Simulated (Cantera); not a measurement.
Predominance diagram of B at 1700 K against the partial pressures of O2 and N2 (log10, bar). Standard-state values (1 bar) from the NASA 1993 polynomials, evaluated with Cantera. Candidates: B(s), BN(s), B2O3(l). Only these pure phases compete in this equilibrium. 

Task: Which phase is stable at these pairs, and which metal-bearing vapour leads over it? (-4.6, -8.3); (-14.4, -1.2); (-20, -8.3); (-0.4, -3.5); (-0.4, -10.6); (-15.8, -2.4); (-7.4, -9.5)

Result: 
| log p(O2) | log p(N2) | phase | chief vapour | log p (bar) |
|---|---|---|---|---|
| -4.6 | -8.3 | B2O3(l) | B2O3 | -3.1 |
| -14.4 | -1.2 | B2O3(l) | B2O3 | -3.1 |
| -20 | -8.3 | B(s) | B2O2 | -4.7 |
| -0.4 | -3.5 | B2O3(l) | B2O3 | -3.1 |
| -0.4 | -10.6 | B2O3(l) | B2O3 | -3.1 |
| -15.8 | -2.4 | BN(s) | B2O3 | -3.9 |
| -7.4 | -9.5 | B2O3(l) | B2O3 | -3.1 |
